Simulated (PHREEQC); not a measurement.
PHREEQC input (ion-association model, wateq4f.dat):

```
SOLUTION 1
  temp 25
  units mmol/kgw
  pH 7 charge
  Cl 0.34
  Pb 0.17
  S(6) 0.34
  Ni 0.34
END
```

Output (species under 1e-10 mol/kgw left out):

```
Initial solution 1.

-----------------------------Solution composition------------------------------

	Elements           Molality       Moles

	Cl                3.400e-04   3.400e-04
	Ni                3.400e-04   3.400e-04
	Pb                1.700e-04   1.700e-04
	S(6)              3.400e-04   3.400e-04

----------------------------Description of solution----------------------------

                                       pH  =   5.809      Charge balance
                                       pe  =   4.000
                        Activity of water  =   1.000
                 Ionic strength (mol/kgw)  =   1.739e-03
                       Mass of water (kg)  =   1.000e+00
                 Total alkalinity (eq/kg)  =   4.594e-14
                       Temperature (°C)  =  25.00
                  Electrical balance (eq)  =   6.937e-13
 Percent error, 100*(Cat-|An|)/(Cat+|An|)  =   0.00
                               Iterations  =   5
                                  Total H  = 1.110124e+02
                                  Total O  = 5.550758e+01

----------------------------Distribution of species----------------------------

                                               Log       Log       Log    mole V
   Species          Molality    Activity  Molality  Activity     Gamma  cm³/mol

   H+              1.623e-06   1.554e-06    -5.790    -5.809    -0.019      0.00
   OH-             6.750e-09   6.442e-09    -8.171    -8.191    -0.020     (0)
   H2O             5.551e+01   1.000e+00     1.744    -0.000     0.000     18.07
Cl            3.400e-04
   Cl-             3.381e-04   3.227e-04    -3.471    -3.491    -0.020     (0)
   PbCl+           1.663e-06   1.588e-06    -5.779    -5.799    -0.020     (0)
   NiCl+           2.300e-07   2.196e-07    -6.638    -6.658    -0.020     (0)
   PbCl2           8.118e-10   8.122e-10    -9.091    -9.090     0.000     (0)
   NiCl2           2.572e-10   2.573e-10    -9.590    -9.590     0.000     (0)
Ni            3.400e-04
   Ni+2            3.262e-04   2.709e-04    -3.487    -3.567    -0.081     (0)
   NiSO4           1.356e-05   1.357e-05    -4.868    -4.868     0.000     (0)
   NiCl+           2.300e-07   2.196e-07    -6.638    -6.658    -0.020     (0)
   NiOH+           2.521e-08   2.407e-08    -7.598    -7.619    -0.020     (0)
   NiCl2           2.572e-10   2.573e-10    -9.590    -9.590     0.000     (0)
   Ni(SO4)2-2      2.252e-10   1.871e-10    -9.647    -9.728    -0.081     (0)
Pb            1.700e-04
   Pb+2            1.488e-04   1.236e-04    -3.827    -3.908    -0.081     (0)
   PbSO4           1.784e-05   1.785e-05    -4.749    -4.748     0.000     (0)
   PbCl+           1.663e-06   1.588e-06    -5.779    -5.799    -0.020     (0)
   PbOH+           1.625e-06   1.551e-06    -5.789    -5.809    -0.020     (0)
   Pb(SO4)2-2      2.896e-08   2.406e-08    -7.538    -7.619    -0.081     (0)
   Pb2OH+3         6.517e-09   4.292e-09    -8.186    -8.367    -0.181     (0)
   PbCl2           8.118e-10   8.122e-10    -9.091    -9.090     0.000     (0)
   Pb(OH)2         3.881e-10   3.883e-10    -9.411    -9.411     0.000     (0)
S(6)          3.400e-04
   SO4-2           3.085e-04   2.568e-04    -3.511    -3.590    -0.080     (0)
   PbSO4           1.784e-05   1.785e-05    -4.749    -4.748     0.000     (0)
   NiSO4           1.356e-05   1.357e-05    -4.868    -4.868     0.000     (0)
   HSO4-           4.063e-08   3.880e-08    -7.391    -7.411    -0.020     (0)
   Pb(SO4)2-2      2.896e-08   2.406e-08    -7.538    -7.619    -0.081     (0)
   Ni(SO4)2-2      2.252e-10   1.871e-10    -9.647    -9.728    -0.081     (0)

------------------------------Saturation indices-------------------------------

  Phase               SI** log IAP   log K(298 K,   1 atm)

  Anglesite         0.29     -7.50   -7.79  PbSO4
  Bunsenite        -4.40      8.05   12.45  NiO
  Cotunnite        -6.12    -10.89   -4.77  PbCl2
  H2(g)           -19.62    -22.77   -3.15  H2
  H2O(g)           -1.51     -0.00    1.51  H2O
  Larnakite         0.49      0.21   -0.28  PbO:PbSO4
  Litharge         -5.01      7.71   12.72  PbO
  Massicot         -5.20      7.71   12.91  PbO
  Minium          -30.95     42.74   73.69  Pb3O4
  Morenosite       -4.80     -7.16   -2.36  NiSO4:7H2O
  Ni(OH)2          -2.75      8.05   10.80  Ni(OH)2
  Ni4(OH)6SO4     -15.01     16.99   32.00  Ni4(OH)6SO4
  O2(g)           -43.95    -46.85   -2.89  O2
  Pb(OH)2          -0.44      7.71    8.15  Pb(OH)2
  Pb2O(OH)2       -10.78     15.42   26.20  PbO:Pb(OH)2
  Pb2O3           -26.00     35.04   61.04  Pb2O3
  Pb3O2SO4         -2.48      7.92   10.40  PbSO4:2PbO
  Pb4(OH)6SO4      -5.47     15.63   21.10  Pb4(OH)6SO4
  Pb4O3SO4         -6.47     15.63   22.10  PbSO4:3PbO
  PbMetal         -16.18    -11.91    4.27  Pb
  PbO:0.3H2O       -5.27      7.71   12.98  PbO:0.33H2O
  Plattnerite     -21.97     27.33   49.30  PbO2
  Retgersite       -5.12     -7.16   -2.04  NiSO4:6H2O

**For a gas, SI = log10(fugacity). Fugacity = pressure * phi / 1 atm.
  For ideal gases, phi = 1.
```

Precipitation was switched off in this run. Saturation is exceeded, for instance for Larnakite, Anglesite; the values hold only as long as no solid forms. Rows of some solids may be left out of the saturation table. The pe isn't typed and stays at its default of 4, so the indices of metals, sulfur and redox gases mean little.
